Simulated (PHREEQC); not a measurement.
Consider water at 25 °C with 0.06 mol/kgw CuSO4, 0.00012 mol/kgw H3AsO4 and 0.0014 mol/kgw NaF. Closed to the air; pH follows from the charge balance.

Computed with PHREEQC (ion-association model, wateq4f.dat).

Q: Give the saturation index SI = log(IAP/K) of CuF2:2H2O (CuF2:2H2O), Antlerite (Cu3(OH)4SO4), Cu(OH)2 (Cu(OH)2), Brochantite (Cu4(OH)6SO4), Chalcanthite (CuSO4:5H2O), before anything precipitates. Which could form?

A: CuF2:2H2O -3.54; Antlerite +1.66; Cu(OH)2 -1.73; Brochantite +1.52; Chalcanthite -1.23. Supersaturated: Antlerite, Brochantite. (pH 4.41.)

The database has no arsenate complexes of Cu.
